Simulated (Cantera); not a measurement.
Cantera with NASA thermochemical tables; ideal gases at 1 bar, condensed phases pure. Values are per mole of reaction as written; species without (g) are pure solids or liquids, kept so even where they would boil at 1 bar.

**Question.** Between 350 and 1850 K, where is each reaction favourable under standard conditions?
- CrN + 2 H2O2(g) → NO2(g) + 2 H2O(g) + Cr

**Answer.** 
- CrN + 2 H2O2(g) → NO2(g) + 2 H2O(g) + Cr: ΔG° is -107 kJ at 350 K and -293 kJ at 1850 K; it stays negative (K > 1). ΔH° is -70 kJ and ΔS° 121 J/K at 1850 K.
